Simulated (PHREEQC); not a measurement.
PHREEQC input (ion-association model, phreeqc.dat):

```
SOLUTION_MASTER_SPECIES
  Tma  Tma+  0  Tma  74.145  # tetramethylammonium, taken as a free cation
SOLUTION_SPECIES
  Tma+ = Tma+
    -log_k 0
    -gamma 4.0 0
SOLUTION 1
  temp 25
  units mmol/kgw
  pH 7 charge
  F 1.91
  Tma 0.13
  Cl 1.5
END
```

Output:

```
Initial solution 1.

-----------------------------Solution composition------------------------------

	Elements           Molality       Moles

	Cl                1.500e-03   1.500e-03
	F                 1.910e-03   1.910e-03
	Tma               1.300e-04   1.300e-04

----------------------------Description of solution----------------------------

                                       pH  =   2.741      Charge balance
                                       pe  =   4.000
    Specific Conductance (µS/cm,  25°C)  = 781
                        Density (g/cm³)  =   0.99710
                               Volume (L)  =   1.00301
                        Activity of water  =   1.000
                 Ionic strength (mol/kgw)  =   2.033e-03
                       Mass of water (kg)  =   1.000e+00
                 Total alkalinity (eq/kg)  =  -3.280e-03
                       Temperature (°C)  =  25.00
                  Electrical balance (eq)  =  -9.148e-17
 Percent error, 100*(Cat-|An|)/(Cat+|An|)  =  -0.00
                               Iterations  =   7
                                  Total H  = 1.110157e+02
                                  Total O  = 5.550622e+01

----------------------------Distribution of species----------------------------

                                               Log       Log       Log    mole V
   Species          Molality    Activity  Molality  Activity     Gamma  cm³/mol

   H+              1.903e-03   1.816e-03    -2.720    -2.741    -0.020      0.00
   OH-             5.859e-12   5.572e-12   -11.232   -11.254    -0.022     -4.09
   H2O             5.551e+01   9.999e-01     1.744    -0.000     0.000     18.07
Cl            1.500e-03
   Cl-             1.500e-03   1.427e-03    -2.824    -2.846    -0.022     18.09
F             1.910e-03
   HF              1.374e-03   1.374e-03    -2.862    -2.862     0.000     12.50
   F-              5.306e-04   5.045e-04    -3.275    -3.297    -0.022     -1.30
   HF2-            2.797e-06   2.661e-06    -5.553    -5.575    -0.022     22.07
H(0)          4.670e-17
   H2              2.335e-17   2.336e-17   -16.632   -16.632     0.000     28.61
O(0)          0.000e+00
   O2              0.000e+00   0.000e+00   -59.117   -59.117     0.000     30.40
Tma           1.300e-04
   Tma+            1.300e-04   1.237e-04    -3.886    -3.908    -0.022     (0)

------------------------------Saturation indices-------------------------------

  Phase               SI** log IAP   log K(298 K,   1 atm)

  H2(g)           -13.53    -16.63   -3.10  H2
  H2O(g)           -1.50     -0.00    1.50  H2O
  O2(g)           -56.22    -59.12   -2.89  O2

**For a gas, SI = log10(fugacity). Fugacity = pressure * phi / 1 atm.
  For ideal gases, phi = 1.
```

Precipitation was switched off in this run. (CH3)4N+ isn't in the database: it is added as a free cation with an ion size of 4 Å. Rows of some solids may be left out of the saturation table. The pe isn't typed and stays at its default of 4, so the indices of metals, sulfur and redox gases mean little. The printed conductance leaves out ions that have no diffusion coefficient in the database.
